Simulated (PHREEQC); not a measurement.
PHREEQC input (ion-association model, phreeqc.dat):

```
SOLUTION 1
  temp 35
  units mmol/kgw
  pH 7 charge
  S(6) 24
  Mn(2) 11
  C(4) 1 CO2(g) -2
END
```

Output:

```
Initial solution 1.

-----------------------------Solution composition------------------------------

	Elements           Molality       Moles

	C(4)              2.620e-04   2.620e-04  Equilibrium with CO2(g)
	Mn(2)             1.100e-02   1.100e-02
	S(6)              2.400e-02   2.400e-02

----------------------------Description of solution----------------------------

                                       pH  =   1.862      Charge balance
                                       pe  =   4.000
    Specific Conductance (µS/cm,  35°C)  = 8895
                        Density (g/cm³)  =   0.99645
                               Volume (L)  =   1.00652
                        Activity of water  =   0.999
                 Ionic strength (mol/kgw)  =   4.880e-02
                       Mass of water (kg)  =   1.000e+00
                 Total alkalinity (eq/kg)  =  -2.600e-02
                       Total CO2 (mol/kg)  =   2.620e-04
                       Temperature (°C)  =  35.00
                  Electrical balance (eq)  =  -6.661e-16
 Percent error, 100*(Cat-|An|)/(Cat+|An|)  =  -0.00
                               Iterations  =   9
                                  Total H  = 1.110384e+02
                                  Total O  = 5.560274e+01

----------------------------Distribution of species----------------------------

                                               Log       Log       Log    mole V
   Species          Molality    Activity  Molality  Activity     Gamma  cm³/mol

   H+              1.613e-02   1.375e-02    -1.792    -1.862    -0.069      0.00
   OH-             1.875e-12   1.520e-12   -11.727   -11.818    -0.091     -3.60
   H2O             5.551e+01   9.992e-01     1.744    -0.000     0.000     18.12
C(4)          2.620e-04
   CO2             2.620e-04   2.650e-04    -3.582    -3.577     0.005     34.92
   HCO3-           1.139e-08   9.426e-09    -7.943    -8.026    -0.082     25.56
   MnHCO3+         3.611e-09   2.976e-09    -8.442    -8.526    -0.084     (0)
   (CO2)2          1.740e-09   1.760e-09    -8.759    -8.755     0.005     69.83
   MnCO3           1.067e-14   1.079e-14   -13.972   -13.967     0.005     (0)
   CO3-2           8.183e-17   3.835e-17   -16.087   -16.416    -0.329     -4.08
H(0)          2.404e-15
   H2              1.202e-15   1.216e-15   -14.920   -14.915     0.005     28.60
Mn(2)         1.100e-02
   Mn+2            7.385e-03   3.542e-03    -2.132    -2.451    -0.319    -18.65
   MnSO4           3.615e-03   3.656e-03    -2.442    -2.437     0.005     18.68
   MnHCO3+         3.611e-09   2.976e-09    -8.442    -8.526    -0.084     (0)
   MnOH+           1.767e-11   1.456e-11   -10.753   -10.837    -0.084     (0)
   MnCO3           1.067e-14   1.079e-14   -13.972   -13.967     0.005     (0)
   Mn(OH)3-        2.614e-32   2.154e-32   -31.583   -31.667    -0.084     (0)
O(0)          0.000e+00
   O2              0.000e+00   0.000e+00   -59.433   -59.428     0.005     31.10
S(6)          2.400e-02
   SO4-2           1.051e-02   4.826e-03    -1.978    -2.316    -0.338     16.26
   HSO4-           9.873e-03   8.093e-03    -2.006    -2.092    -0.086     41.01
   MnSO4           3.615e-03   3.656e-03    -2.442    -2.437     0.005     18.68

------------------------------Saturation indices-------------------------------

  Phase               SI** log IAP   log K(308 K,   1 atm)

  CO2(g)           -2.00     -3.58   -1.58  CO2	 Pressure   0.0 atm, phi 1.000
  H2(g)           -11.79    -14.92   -3.12  H2
  H2O(g)           -1.26     -0.00    1.26  H2O
  Hausmannite     -43.10     15.54   58.64  Mn3O4
  Manganite       -18.21      7.13   25.34  MnOOH
  O2(g)           -56.47    -59.43   -2.96  O2
  Pyrochroite     -13.93      1.27   15.20  Mn(OH)2
  Pyrolusite      -26.84     12.99   39.83  MnO2:H2O
  Rhodochrosite    -7.70    -18.87  -11.16  MnCO3

**For a gas, SI = log10(fugacity). Fugacity = pressure * phi / 1 atm.
  For ideal gases, phi = 1.
```

No solid was allowed to form. Rows of some solids may be left out of the saturation table. The pe isn't typed and stays at its default of 4, so the indices of metals, sulfur and redox gases mean little. Solids whose constants lack an enthalpy keep their 25 °C log K in the table.
